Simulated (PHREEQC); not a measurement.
Part of a PHREEQC output (ion-association model, phreeqc.dat) (species under 1e-09 mol/kgw left out):

```
Initial solution 1.

-----------------------------Solution composition------------------------------

	Elements           Molality       Moles

	C(4)              2.324e-02   2.324e-02  Equilibrium with CO2(g)
	Cl                6.500e-03   6.500e-03
	Fe(2)             1.100e-03   1.100e-03
	Na                3.430e-02   3.430e-02
	S(-2)             1.500e-02   1.500e-02

----------------------------Description of solution----------------------------

                                       pH  =   7.042      Charge balance
                                       pe  =   4.000
    Specific Conductance (µS/cm,  25°C)  = 3149
                        Density (g/cm³)  =   0.99897
                               Volume (L)  =   1.00398
                        Activity of water  =   0.999
                 Ionic strength (mol/kgw)  =   3.404e-02
                       Mass of water (kg)  =   1.000e+00
                 Total alkalinity (eq/kg)  =   3.000e-02
                       Total CO2 (mol/kg)  =   2.324e-02
                       Temperature (°C)  =  25.00
                  Electrical balance (eq)  =  -1.280e-15
 Percent error, 100*(Cat-|An|)/(Cat+|An|)  =  -0.00
                               Iterations  =  11
                                  Total H  = 1.110522e+02
                                  Total O  = 5.557257e+01

----------------------------Distribution of species----------------------------

                                               Log       Log       Log    mole V
   Species          Molality    Activity  Molality  Activity     Gamma  cm³/mol

   OH-             1.331e-07   1.113e-07    -6.876    -6.954    -0.078     -3.93
   H+              1.045e-07   9.084e-08    -6.981    -7.042    -0.061      0.00
   H2O             5.551e+01   9.987e-01     1.744    -0.001     0.000     18.07
C(4)          2.324e-02
   HCO3-           1.958e-02   1.663e-02    -1.708    -1.779    -0.071     24.90
   CO2             3.374e-03   3.401e-03    -2.472    -2.468     0.003     34.43
   NaHCO3          2.671e-04   2.692e-04    -3.573    -3.570     0.003      1.80
   CO3-2           1.649e-05   8.585e-06    -4.783    -5.066    -0.284     -4.68
   NaCO3-          5.460e-06   4.602e-06    -5.263    -5.337    -0.074     -0.73
   (CO2)2          2.106e-07   2.123e-07    -6.676    -6.673     0.003     68.87
   FeHCO3+         3.526e-08   2.972e-08    -7.453    -7.527    -0.074     (0)
   FeCO3           3.652e-09   3.681e-09    -8.437    -8.434     0.003     (0)
Cl            6.500e-03
   Cl-             6.500e-03   5.450e-03    -2.187    -2.264    -0.077     18.22
Fe(2)         1.100e-03
   Fe(HS)2         6.084e-04   6.132e-04    -3.216    -3.212     0.003     (0)
   Fe(HS)3-        4.915e-04   4.143e-04    -3.308    -3.383    -0.074     (0)
   FeHCO3+         3.526e-08   2.972e-08    -7.453    -7.527    -0.074     (0)
   Fe+2            3.374e-08   1.787e-08    -7.472    -7.748    -0.276    -21.72
   FeCO3           3.652e-09   3.681e-09    -8.437    -8.434     0.003     (0)
Na            3.430e-02
   Na+             3.403e-02   2.879e-02    -1.468    -1.541    -0.073     -1.26
   NaHCO3          2.671e-04   2.692e-04    -3.573    -3.570     0.003      1.80
   NaCO3-          5.460e-06   4.602e-06    -5.263    -5.337    -0.074     -0.73
S(-2)         1.500e-02
   HS-             7.419e-03   6.205e-03    -2.130    -2.207    -0.078     20.75
   H2S             4.890e-03   4.928e-03    -2.311    -2.307     0.003     37.16
   Fe(HS)2         6.084e-04   6.132e-04    -3.216    -3.212     0.003     (0)
   Fe(HS)3-        4.915e-04   4.143e-04    -3.308    -3.383    -0.074     (0)
   S-2             1.604e-08   8.250e-09    -7.795    -8.084    -0.289     (0)

------------------------------Saturation indices-------------------------------

  Phase               SI** log IAP   log K(298 K,   1 atm)

  CO2(g)           -1.00     -2.47   -1.47  CO2	 Pressure   0.1 atm, phi 0.999
  FeS(ppt)          1.00     -2.91   -3.92  FeS
  H2(g)           -22.13    -25.23   -3.10  H2
  H2O(g)           -1.50     -0.00    1.50  H2O
  H2S(g)           -1.26     -9.25   -7.99  H2S
  Halite           -5.37     -3.80    1.57  NaCl
  Mackinawite       1.73     -2.91   -4.65  FeS
  O2(g)           -39.02    -41.91   -2.89  O2
  Pyrite           28.40      9.92  -18.48  FeS2
  Siderite         -1.92    -12.81  -10.89  FeCO3
  Sulfur           14.89     19.78    4.88  S

**For a gas, SI = log10(fugacity). Fugacity = pressure * phi / 1 atm.
  For ideal gases, phi = 1.
```

**Question.** What share of the S does its main species hold, and what mean charge does dissolved S carry?

**Answer.** HS- holds 49 % of the S; over all its species the charge per S is -0.53.

This is a speciation only: nothing precipitates in the calculation. The solution is supersaturated, for example in Mackinawite, FeS(ppt), so a real one may precipitate; this is no full list. Complexes and solids missing from the database can't appear. Rows of some solids may be left out of the saturation table. The pe isn't typed and stays at its default of 4, so the indices of metals, sulfur and redox gases mean little.
